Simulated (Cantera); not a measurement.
Cantera run:

```python
import numpy as np
import cantera as ct

gas_names = [...]  # 151 gases of nasa_gas.yaml made of C, H, N, O, Si
cond_names = """
    C(gr) C6H6(L) C7H8(L) C8H18(L),n-octa H2O(s) H2O(L) Si(cr) Si(L) SiC(b) SiO2(Lqz) SiO2(hqz) SiO2(L)
    Si2N2O(s) Si3N4(a)
""".split()


# ... load() reads the species with a 1 bar reference pressure and builds the phases ...
atoms = {
    'SiC': {'Si': 1, 'C': 1},
    'N2O': {'N': 2, 'O': 1},
    'H2': {'H': 2},
}
top_T = {'C(gr)': 4500, 'SiC(b)': 3050, 'Si2N2O(s)': 2100, 'Si3N4(a)': 2400}  # K; cautious upper limits of use, not melting points


# ... equilibrate(T, P, feed) seeds the gas with the atoms and calls Mixture.equilibrate('TP', solver="vcs", rtol=1e-11, max_steps=5000) ...
results = []
feed = {'SiC': 1, 'N2O': 0.045, 'H2': 200}  # mol
for P in [0.1, 0.6, 3.6, 22, 130, 770, 4600, 28000, 170000, 1000000]:
    for T in [1348, 1448, 1548, 1648, 1748, 1848, 1948, 2048, 2148]:
        mix = equilibrate(T, P, feed)
        results.append((T, P, feed, dict(zip(mix.species_names, mix.species_moles))))

for T, P, feed, n in results:
    print(f"{T:7g} {P:10.4g}  " + (" + ".join(c for c in cond_names if n.get(c, 0) > 1e-12) or "gas only"))
```

Result:

```
   1348        0.1  SiC(b)
   1448        0.1  SiC(b)
   1548        0.1  C(gr) + SiC(b)
   1648        0.1  C(gr) + SiC(b)
   1748        0.1  C(gr)
   1848        0.1  C(gr)
   1948        0.1  C(gr)
   2048        0.1  C(gr)
   2148        0.1  gas only
   1348        0.6  SiC(b)
   1448        0.6  SiC(b)
   1548        0.6  SiC(b)
   1648        0.6  C(gr) + SiC(b)
   1748        0.6  C(gr) + SiC(b)
   1848        0.6  C(gr)
   1948        0.6  C(gr)
   2048        0.6  C(gr)
   2148        0.6  C(gr)
   1348        3.6  SiC(b)
   1448        3.6  SiC(b)
   1548        3.6  SiC(b)
   1648        3.6  SiC(b)
   1748        3.6  C(gr) + SiC(b)
   1848        3.6  C(gr)
   1948        3.6  C(gr)
   2048        3.6  C(gr)
   2148        3.6  C(gr)
   1348         22  SiC(b)
   1448         22  SiC(b)
   1548         22  SiC(b)
   1648         22  SiC(b)
   1748         22  SiC(b)
   1848         22  C(gr) + SiC(b)
   1948         22  C(gr)
   2048         22  C(gr)
   2148         22  C(gr)
   1348        130  SiC(b)
   1448        130  SiC(b)
   1548        130  SiC(b)
   1648        130  SiC(b)
   1748        130  SiC(b)
   1848        130  SiC(b)
   1948        130  SiC(b)
   2048        130  C(gr) + SiC(b)
   2148        130  C(gr)
   1348        770  SiC(b) + Si2N2O(s)
   1448        770  SiC(b)
   1548        770  SiC(b)
   1648        770  SiC(b)
   1748        770  SiC(b)
   1848        770  SiC(b)
   1948        770  SiC(b)
   2048        770  SiC(b)
   2148        770  SiC(b)
   1348       4600  SiC(b) + Si2N2O(s)
   1448       4600  SiC(b) + Si2N2O(s)
   1548       4600  SiC(b)
   1648       4600  SiC(b)
   1748       4600  SiC(b)
   1848       4600  SiC(b)
   1948       4600  SiC(b)
   2048       4600  SiC(b)
   2148       4600  SiC(b)
   1348    2.8e+04  SiC(b) + Si2N2O(s)
   1448    2.8e+04  SiC(b) + Si2N2O(s)
   1548    2.8e+04  SiC(b) + Si2N2O(s)
   1648    2.8e+04  SiC(b)
   1748    2.8e+04  SiC(b)
   1848    2.8e+04  SiC(b)
   1948    2.8e+04  SiC(b)
   2048    2.8e+04  SiC(b)
   2148    2.8e+04  SiC(b)
   1348    1.7e+05  SiC(b) + Si2N2O(s)
   1448    1.7e+05  SiC(b) + Si2N2O(s)
   1548    1.7e+05  SiC(b) + Si2N2O(s)
   1648    1.7e+05  SiC(b) + Si2N2O(s)
   1748    1.7e+05  SiC(b)
   1848    1.7e+05  SiC(b)
   1948    1.7e+05  SiC(b)
   2048    1.7e+05  SiC(b)
   2148    1.7e+05  SiC(b)
   1348      1e+06  SiC(b) + Si2N2O(s)
   1448      1e+06  SiC(b) + Si2N2O(s)
   1548      1e+06  SiC(b) + Si2N2O(s)
   1648      1e+06  SiC(b) + Si2N2O(s)
   1748      1e+06  SiC(b) + Si2N2O(s)
   1848      1e+06  SiC(b)
   1948      1e+06  SiC(b)
   2048      1e+06  Si(L) + SiC(b)
   2148      1e+06  SiC(b)
```

These are equilibrium values from Cantera (NASA tables, ideal gas, pure condensed phases), not measurements of a reactor. Mutual solubility and eutectic melting of coexisting phases are not modelled.
